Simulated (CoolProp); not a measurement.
A single-stage vapour-compression cycle with R1234yf: evaporating at 229.15 K (dew point), condensing at 256.15 K (bubble point), superheat 5 K, subcooling 2 K, compressor efficiency 0.65, no pressure losses. Each further row changes one setting.

Values from CoolProp's reference Helmholtz-energy equation of state, Lemmon 2022.

```csv
case,cooling COP,pressure ratio,discharge temperature (K),refrigerating effect (kJ/kg),volumetric capacity (kJ/m³)
as stated,5.02,3.33,276.5,162,496
evaporating temperature 234.15 K,…,2.60,273.1,165,…
condensing temperature 251.15 K,6.30,2.73,269.4,168,515
subcooling 7 K,5.21,3.33,276.5,168,515
superheat 15 K,5.03,3.33,287.1,…,497
compressor efficiency 0.55,4.25,3.33,283.1,162,496
```

Problem. Complete the blanks.

Solution. 
- evaporating temperature 234.15 K, cooling COP: 6.42
- evaporating temperature 234.15 K, volumetric capacity (kJ/m³): 639
- superheat 15 K, refrigerating effect (kJ/kg): 170
